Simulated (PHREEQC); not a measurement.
PHREEQC input (ion-association model, wateq4f.dat):

```
SOLUTION 1
  temp 25
  units mmol/kgw
  pH 7 charge
  F 81.6
  N(-3) 31.4
  Si 6.2
  B 1.6
  S(6) 0.39
END
```

Output (species under 1e-12 mol/kgw left out):

```
Initial solution 1.

-----------------------------Solution composition------------------------------

	Elements           Molality       Moles

	B                 1.600e-03   1.600e-03
	F                 8.160e-02   8.160e-02
	N(-3)             3.140e-02   3.140e-02
	S(6)              3.900e-04   3.900e-04
	Si                6.200e-03   6.200e-03

----------------------------Description of solution----------------------------

                                       pH  =   3.062      Charge balance
                                       pe  =   4.000
                        Activity of water  =   0.999
                 Ionic strength (mol/kgw)  =   3.885e-02
                       Mass of water (kg)  =   1.000e+00
                 Total alkalinity (eq/kg)  =  -5.098e-02
                       Temperature (°C)  =  25.00
                  Electrical balance (eq)  =   8.674e-18
 Percent error, 100*(Cat-|An|)/(Cat+|An|)  =   0.00
                               Iterations  =  15
                                  Total H  = 1.111595e+02
                                  Total O  = 5.550781e+01

----------------------------Distribution of species----------------------------

                                               Log       Log       Log    mole V
   Species          Molality    Activity  Molality  Activity     Gamma  cm³/mol

   H+              1.004e-03   8.677e-04    -2.998    -3.062    -0.064      0.00
   OH-             1.391e-11   1.152e-11   -10.857   -10.938    -0.082     (0)
   H2O             5.551e+01   9.987e-01     1.744    -0.001     0.000     18.07
B             1.600e-03
   BF4-            1.565e-03   1.282e-03    -2.806    -2.892    -0.087     (0)
   BF3OH-          3.233e-05   2.649e-05    -4.490    -4.577    -0.087     (0)
   BF2(OH)2-       2.482e-06   2.034e-06    -5.605    -5.692    -0.087     (0)
   H3BO3           2.909e-07   2.935e-07    -6.536    -6.532     0.004     (0)
   BF(OH)3-        1.950e-09   1.598e-09    -8.710    -8.797    -0.087     (0)
F             8.160e-02
   HF              1.764e-02   1.779e-02    -1.754    -1.750     0.004     (0)
   F-              1.651e-02   1.367e-02    -1.782    -1.864    -0.082     (0)
   SiF6-2          6.200e-03   3.080e-03    -2.208    -2.511    -0.304     (0)
   BF4-            1.565e-03   1.282e-03    -2.806    -2.892    -0.087     (0)
   HF2-            1.127e-03   9.335e-04    -2.948    -3.030    -0.082     (0)
   H2F2            8.178e-04   8.251e-04    -3.087    -3.083     0.004     (0)
   BF3OH-          3.233e-05   2.649e-05    -4.490    -4.577    -0.087     (0)
   BF2(OH)2-       2.482e-06   2.034e-06    -5.605    -5.692    -0.087     (0)
   BF(OH)3-        1.950e-09   1.598e-09    -8.710    -8.797    -0.087     (0)
N(-3)         3.140e-02
   NH4+            3.134e-02   2.618e-02    -1.504    -1.582    -0.078     (0)
   NH4SO4-         6.211e-05   5.215e-05    -4.207    -4.283    -0.076     (0)
   NH3             1.720e-08   1.720e-08    -7.765    -7.765     0.000     (0)
S(6)          3.900e-04
   SO4-2           3.123e-04   1.546e-04    -3.505    -3.811    -0.305     (0)
   NH4SO4-         6.211e-05   5.215e-05    -4.207    -4.283    -0.076     (0)
   HSO4-           1.560e-05   1.304e-05    -4.807    -4.885    -0.078     (0)
Si            6.200e-03
   SiF6-2          6.200e-03   3.080e-03    -2.208    -2.511    -0.304     (0)
   H4SiO4          5.416e-10   5.465e-10    -9.266    -9.262     0.004     (0)

------------------------------Saturation indices-------------------------------

  Phase               SI** log IAP   log K(298 K,   1 atm)

  Chalcedony       -5.71     -9.26   -3.55  SiO2
  Cristobalite     -5.67     -9.26   -3.59  SiO2
  H2(g)           -14.12    -17.27   -3.15  H2
  H2O(g)           -1.51     -0.00    1.51  H2O
  NH3(g)           -9.53     -7.76    1.77  NH3
  O2(g)           -54.94    -57.83   -2.89  O2
  Quartz           -5.28     -9.26   -3.98  SiO2
  Silicagel        -6.24     -9.26   -3.02  SiO2
  SiO2(a)          -6.55     -9.26   -2.71  SiO2

**For a gas, SI = log10(fugacity). Fugacity = pressure * phi / 1 atm.
  For ideal gases, phi = 1.
```

This is a speciation only: nothing precipitates in the calculation. Complexes and solids missing from the database can't appear. SiF6-2 is the database's only silicon fluoride. Real BF4- forms and hydrolyses slowly; the run takes it at equilibrium. Rows of some solids may be left out of the saturation table. The pe isn't typed and stays at its default of 4, so the indices of metals, sulfur and redox gases mean little.
